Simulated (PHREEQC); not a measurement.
Part of a PHREEQC output (ion-association model, phreeqc.dat) (species under 1e-09 mol/kgw left out):

```
Initial solution 1.

-----------------------------Solution composition------------------------------

	Elements           Molality       Moles

	Ca                7.959e-03   7.959e-03
	Cl                1.010e-03   1.010e-03
	Fe(3)             9.508e-05   9.508e-05
	K                 2.107e-03   2.107e-03
	Mg                7.363e-04   7.363e-04
	Na                8.917e-03   8.917e-03
	S(6)              1.384e-02   1.384e-02
	Zn                8.444e-04   8.444e-04

----------------------------Description of solution----------------------------

                                       pH  =   3.470
                                       pe  =  10.000
    Specific Conductance (µS/cm,  15°C)  = 2050
                        Density (g/cm³)  =   1.00108
                               Volume (L)  =   1.00097
                        Activity of water  =   0.999
                 Ionic strength (mol/kgw)  =   4.047e-02
                       Mass of water (kg)  =   1.000e+00
                 Total alkalinity (eq/kg)  =  -7.141e-04
                       Temperature (°C)  =  15.00
                  Electrical balance (eq)  =   2.213e-03
 Percent error, 100*(Cat-|An|)/(Cat+|An|)  =   4.73
                               Iterations  =   8
                                  Total H  = 1.110130e+02
                                  Total O  = 5.556163e+01

----------------------------Distribution of species----------------------------

                                               Log       Log       Log    mole V
   Species          Molality    Activity  Molality  Activity     Gamma  cm³/mol

   H+              3.921e-04   3.388e-04    -3.407    -3.470    -0.063      0.00
   H2O             5.551e+01   9.994e-01     1.744    -0.000     0.000     18.03
Ca            7.959e-03
   Ca+2            5.589e-03   2.820e-03    -2.253    -2.550    -0.297    -17.87
   CaSO4           2.365e-03   2.387e-03    -2.626    -2.622     0.004      7.06
   CaHSO4+         5.578e-06   4.662e-06    -5.253    -5.331    -0.078     (0)
Cl            1.010e-03
   Cl-             1.009e-03   8.380e-04    -2.996    -3.077    -0.081     17.82
   ZnCl+           4.503e-07   3.746e-07    -6.346    -6.426    -0.080    -25.37
   FeCl+2          3.784e-08   1.880e-08    -7.422    -7.726    -0.304     (0)
Fe(3)         9.508e-05
   FeSO4+          5.510e-05   4.626e-05    -4.259    -4.335    -0.076     (0)
   FeOH+2          2.150e-05   1.068e-05    -4.668    -4.971    -0.304     (0)
   Fe(OH)2+        8.363e-06   7.045e-06    -5.078    -5.152    -0.074     (0)
   Fe(SO4)2-       5.983e-06   5.000e-06    -5.223    -5.301    -0.078     (0)
   Fe+3            3.837e-06   1.031e-06    -5.416    -5.987    -0.571     (0)
   FeHSO4+2        8.779e-08   4.283e-08    -7.057    -7.368    -0.312     (0)
   Fe2(OH)2+4      8.313e-08   4.708e-09    -7.080    -8.327    -1.247     (0)
   FeCl+2          3.784e-08   1.880e-08    -7.422    -7.726    -0.304     (0)
   Fe(OH)3         1.689e-09   1.705e-09    -8.772    -8.768     0.004     (0)
   Fe3(OH)4+5      1.598e-09   1.800e-11    -8.796   -10.745    -1.948     (0)
K             2.107e-03
   K+              2.047e-03   1.697e-03    -2.689    -2.770    -0.081      8.77
   KSO4-           6.078e-05   5.120e-05    -4.216    -4.291    -0.074     33.92
Mg            7.363e-04
   Mg+2            5.005e-04   2.576e-04    -3.301    -3.589    -0.288    -21.02
   MgSO4           2.358e-04   2.380e-04    -3.627    -3.623     0.004      5.40
Na            8.917e-03
   Na+             8.708e-03   7.305e-03    -2.060    -2.136    -0.076     -1.84
   NaSO4-          2.094e-04   1.764e-04    -3.679    -3.754    -0.074     15.39
S(6)          1.384e-02
   SO4-2           1.039e-02   5.144e-03    -1.983    -2.289    -0.305     13.47
   CaSO4           2.365e-03   2.387e-03    -2.626    -2.622     0.004      7.06
   ZnSO4           2.892e-04   2.919e-04    -3.539    -3.535     0.004     23.58
   MgSO4           2.358e-04   2.380e-04    -3.627    -3.623     0.004      5.40
   NaSO4-          2.094e-04   1.764e-04    -3.679    -3.754    -0.074     15.39
   HSO4-           1.646e-04   1.375e-04    -3.784    -3.862    -0.078     39.60
   KSO4-           6.078e-05   5.120e-05    -4.216    -4.291    -0.074     33.92
   FeSO4+          5.510e-05   4.626e-05    -4.259    -4.335    -0.076     (0)
   Zn(SO4)2-2      2.710e-05   1.322e-05    -4.567    -4.879    -0.312    -21.96
   Fe(SO4)2-       5.983e-06   5.000e-06    -5.223    -5.301    -0.078     (0)
   CaHSO4+         5.578e-06   4.662e-06    -5.253    -5.331    -0.078     (0)
   FeHSO4+2        8.779e-08   4.283e-08    -7.057    -7.368    -0.312     (0)
Zn            8.444e-04
   Zn+2            5.277e-04   2.621e-04    -3.278    -3.581    -0.304    -24.21
   ZnSO4           2.892e-04   2.919e-04    -3.539    -3.535     0.004     23.58
   Zn(SO4)2-2      2.710e-05   1.322e-05    -4.567    -4.879    -0.312    -21.96
   ZnCl+           4.503e-07   3.746e-07    -6.346    -6.426    -0.080    -25.37

------------------------------Saturation indices-------------------------------

  Phase               SI** log IAP   log K(288 K,   1 atm)

  Fe(OH)3(a)       -0.47      4.42    4.89  Fe(OH)3
  Goethite          5.05      4.42   -0.63  FeOOH
  Gypsum           -0.25     -4.84   -4.58  CaSO4:2H2O
  H2(g)           -26.97    -30.05   -3.07  H2
  H2O(g)           -1.77     -0.00    1.77  H2O
  Halite           -6.77     -5.21    1.56  NaCl
  Hematite         12.07      8.85   -3.22  Fe2O3
  Jarosite-K        3.93     -4.49   -8.41  KFe3(SO4)2(OH)6
  O2(g)           -32.82    -35.63   -2.81  O2
  Sylvite          -6.70     -5.85    0.85  KCl
  Zn(OH)2(e)       -8.14      3.36   11.50  Zn(OH)2

**For a gas, SI = log10(fugacity). Fugacity = pressure * phi / 1 atm.
  For ideal gases, phi = 1.
```

### Question
What share of the K does its main species hold, and what mean charge does dissolved K carry?

### Answer
K+ holds 97 % of the K; over all its species the charge per K is 0.94.

Precipitation was switched off in this run. Examples of supersaturated solids here: Jarosite-K, Hematite (slow to form). Others may be too. Rows of some solids may be left out of the saturation table. Solids whose constants lack an enthalpy keep their 25 °C log K in the table.
